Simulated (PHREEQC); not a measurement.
PHREEQC input (ion-association model, wateq4f.dat):

```
SOLUTION 1
  temp 25
  units mmol/kgw
  pH 7 charge
  F 2.8
  Ag 2.8
  N(5) 0.158
  K 0.096
  Cu(2) 0.031
END
```

Output:

```
Initial solution 1.

-----------------------------Solution composition------------------------------

	Elements           Molality       Moles

	Ag                2.800e-03   2.800e-03
	Cu(2)             3.100e-05   3.100e-05
	F                 2.800e-03   2.800e-03
	K                 9.600e-05   9.600e-05
	N(5)              1.580e-04   1.580e-04

----------------------------Description of solution----------------------------

                                       pH  =   6.215      Charge balance
                                       pe  =   4.000
                        Activity of water  =   1.000
                 Ionic strength (mol/kgw)  =   2.967e-03
                       Mass of water (kg)  =   1.000e+00
                 Total alkalinity (eq/kg)  =   6.391e-16
                       Temperature (°C)  =  25.00
                  Electrical balance (eq)  =   3.212e-16
 Percent error, 100*(Cat-|An|)/(Cat+|An|)  =   0.00
                               Iterations  =   6
                                  Total H  = 1.110124e+02
                                  Total O  = 5.550669e+01

----------------------------Distribution of species----------------------------

                                               Log       Log       Log    mole V
   Species          Molality    Activity  Molality  Activity     Gamma  cm³/mol

   H+              6.442e-07   6.097e-07    -6.191    -6.215    -0.024      0.00
   OH-             1.744e-08   1.642e-08    -7.759    -7.785    -0.026     (0)
   H2O             5.551e+01   9.999e-01     1.744    -0.000     0.000     18.07
Ag            2.800e-03
   Ag+             2.784e-03   2.623e-03    -2.555    -2.581    -0.026     (0)
   AgF             1.572e-05   1.573e-05    -4.803    -4.803     0.000     (0)
   AgNO3           1.996e-07   1.998e-07    -6.700    -6.699     0.000     (0)
   AgOH            4.299e-09   4.302e-09    -8.367    -8.366     0.000     (0)
   Ag(OH)2-        7.489e-15   7.056e-15   -14.126   -14.151    -0.026     (0)
Cu(2)         3.100e-05
   Cu+2            2.808e-05   2.229e-05    -4.552    -4.652    -0.100     (0)
   Cu(OH)2         1.252e-06   1.253e-06    -5.902    -5.902     0.000     (0)
   CuF+            1.127e-06   1.062e-06    -5.948    -5.974    -0.026     (0)
   CuOH+           3.881e-07   3.656e-07    -6.411    -6.437    -0.026     (0)
   Cu2(OH)2+2      7.423e-08   5.848e-08    -7.129    -7.233    -0.104     (0)
   Cu(OH)3-        1.314e-13   1.238e-13   -12.881   -12.907    -0.026     (0)
   Cu(OH)4-2       5.142e-20   4.051e-20   -19.289   -19.392    -0.104     (0)
F             2.800e-03
   F-              2.781e-03   2.618e-03    -2.556    -2.582    -0.026     (0)
   AgF             1.572e-05   1.573e-05    -4.803    -4.803     0.000     (0)
   HF              2.392e-06   2.394e-06    -5.621    -5.621     0.000     (0)
   CuF+            1.127e-06   1.062e-06    -5.948    -5.974    -0.026     (0)
   HF2-            2.554e-08   2.405e-08    -7.593    -7.619    -0.026     (0)
   H2F2            1.492e-11   1.493e-11   -10.826   -10.826     0.000     (0)
H(0)          5.259e-24
   H2              2.629e-24   2.631e-24   -23.580   -23.580     0.000     (0)
K             9.600e-05
   K+              9.600e-05   9.040e-05    -4.018    -4.044    -0.026     (0)
N(5)          1.580e-04
   NO3-            1.578e-04   1.485e-04    -3.802    -3.828    -0.026     (0)
   AgNO3           1.996e-07   1.998e-07    -6.700    -6.699     0.000     (0)
O(0)          0.000e+00
   O2              0.000e+00   0.000e+00   -45.221   -45.220     0.000     (0)

------------------------------Saturation indices-------------------------------

  Phase               SI** log IAP   log K(298 K,   1 atm)

  Ag2O             -5.31      7.27   12.58  Ag2O
  AgF:4H2O         -5.71     -5.16    0.55  AgF:4H2O
  AgMetal           6.93     -6.58  -13.51  Ag
  Cu(OH)2          -0.86      7.78    8.64  Cu(OH)2
  Cu2(OH)3NO3      -3.73      5.51    9.24  Cu2(OH)3NO3
  CuF2             -9.20     -9.82   -0.62  CuF2
  CuF2:2H2O        -5.27     -9.82   -4.55  CuF2:2H2O
  H2(g)           -20.43    -23.58   -3.15  H2
  H2O(g)           -1.51     -0.00    1.51  H2O
  O2(g)           -42.33    -45.22   -2.89  O2
  Tenorite          0.16      7.78    7.62  CuO

**For a gas, SI = log10(fugacity). Fugacity = pressure * phi / 1 atm.
  For ideal gases, phi = 1.
```

This is a speciation only: nothing precipitates in the calculation. Saturation is exceeded, for instance for Tenorite (slow to form); the values hold only as long as no solid forms. Rows of some solids may be left out of the saturation table. The pe isn't typed and stays at its default of 4, so the indices of metals, sulfur and redox gases mean little.
